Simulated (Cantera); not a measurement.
## Reactions in the system H-N-Nb-O

Cantera with NASA thermochemical tables; ideal gases at 1 bar, condensed phases pure. Values are per mole of reaction as written; species without (g) are pure solids or liquids, kept so even where they would boil at 1 bar. NbO: taken at fixed stoichiometry.

10 OH(g) + 2 Nb ⇌ 5 H₂O(g) + Nb₂O₅

```csv
T (K),ΔH° (kJ),ΔS° (J/K),ΔG° (kJ),log10 K,condensed phases
1675,-3488.6,-830.5,-2097.4,65.41,"Nb(s), Nb₂O₅(s)"
1750,-3486.4,-829.3,-2035.2,60.75,"Nb(s), Nb₂O₅(s)"
1825,-3377.6,-768.3,-1975.4,56.54,"Nb(s), Nb₂O₅(l)"
1900,-3371.0,-764.8,-1917.9,52.73,"Nb(s), Nb₂O₅(l)"
1975,-3364.5,-761.4,-1860.7,49.21,"Nb(s), Nb₂O₅(l)"
2050,-3358.0,-758.2,-1803.7,45.96,"Nb(s), Nb₂O₅(l)"
2125,-3351.5,-755.1,-1746.9,42.94,"Nb(s), Nb₂O₅(l)"
2200,-3345.2,-752.2,-1690.4,40.13,"Nb(s), Nb₂O₅(l)"
```

3 H₂O₂(g) + 8 Nb + 2 NO(g) ⇌ 2 NH₃(g) + 8 NbO

| T (K) | ΔH° (kJ) | ΔS° (J/K) | ΔG° (kJ) | log10 K |
|---|---|---|---|---|
| 1675 | -3161.0 | -595.7 | -2163.1 | 67.45 |
| 1750 | -3156.2 | -592.9 | -2118.5 | 63.23 |
| 1825 | -3151.3 | -590.2 | -2074.2 | 59.36 |
| 1900 | -3146.3 | -587.6 | -2030.0 | 55.81 |
| 1975 | -3141.3 | -585.0 | -1986.0 | 52.52 |
| 2050 | -3136.3 | -582.5 | -1942.2 | 49.49 |
| 2125 | -3131.3 | -580.1 | -1898.6 | 46.67 |
| 2200 | -3126.2 | -577.7 | -1855.2 | 44.05 |
